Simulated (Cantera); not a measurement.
A closed system holds: 1 mol SiC, 3.7 mol CO2, 7.3 mol N2, equilibrated at 2000 K.

Equilibrium computed with Cantera from the NASA thermochemical tables; the gas is ideal and each condensed phase is pure. Candidate condensed phases: C, Si, SiC, SiO2, Si2N2O, Si3N4; 34 gas species. The tables hold silica as quartz up to 1696 K and as liquid above; real silica turns to tridymite and cristobalite and melts near 1996 K. Kinetics and transport are ignored.

Task: Which condensed phases are stable at each of these points (P (Pa)): 0.100, 1.50, 22, 320, 4600, 68000, 1000000?

Result: 
```
P (Pa)   condensed phases  Si condensed (%)
-------  ----------------  ----------------
0.100            gas only               0.0
1.50             gas only               0.0
22               gas only               0.0
320               SiO2(l)              75.8
4600              SiO2(l)              97.7
68000             SiO2(l)              99.8
1000000           SiO2(l)             100.0
```

From 0.100 Pa to 22.0 Pa nothing is condensed. From 3.20 mbar to 10.0 bar the condensed part is SiO2(l).
